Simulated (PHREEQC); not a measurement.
# Acid mine or pickling water: an equilibrium model

Model water analysis in mg/kgw, 25 °C, pH 2.12, pe 11.7:

```csv
constituent,mg/kgw
Na,1560
K,2.99
Ca,18.4
Mg,183
Cl,993
S(6) as SO4,3400
Sr,11.8
Mn(2),94.3
Al,9.63
Cu(2),13.7
```

Cl is adjusted to close the charge balance.
Valence states are taken as typed.

All values are PHREEQC results (ion-association model, wateq4f.dat), not measurements.

Each row changes one thing in this solution. This is a speciation only: nothing precipitates in the calculation.

```
case                                               ionic strength (mol/kgw)  SO4-2 (mol/kgw)  HSO4- (mol/kgw)  Mg+2 (mol/kgw)  MgSO4 (mol/kgw)  NaSO4- (mol/kgw)  SI of Celestite (SrSO4)  SI of Gypsum (CaSO4:2H2O)
-------------------------------------------------  ------------------------  ---------------  ---------------  --------------  ---------------  ----------------  -----------------------  -------------------------
as made                                                               0.115           0.0214          0.00730         0.00448          0.00305           0.00247                    +0.03                      -1.50
K from 2.99 to 5.98 mg/kgw                                            0.115           0.0214          0.00730         0.00448          0.00305           0.00247                    +0.03                      -1.50
Ca from 18.4 to 55.2 mg/kgw                                           0.117           0.0212          0.00722         0.00451          0.00302           0.00244                    +0.03                        ___
temperature from 25 to 65 °C at the same typed pH                     0.106              ___           0.0133         0.00364          0.00389           0.00206                    +0.03                      -1.60
```

**Question.** Complete the blanks.

**Answer.** 
- Ca from 18.4 to 55.2 mg/kgw, SI of Gypsum (CaSO4:2H2O): -1.03
- temperature from 25 to 65 °C at the same typed pH, SO4-2 (mol/kgw): 0.0149

Complexes and solids missing from the database can't appear. Constants without temperature data keep their 25 °C values here.
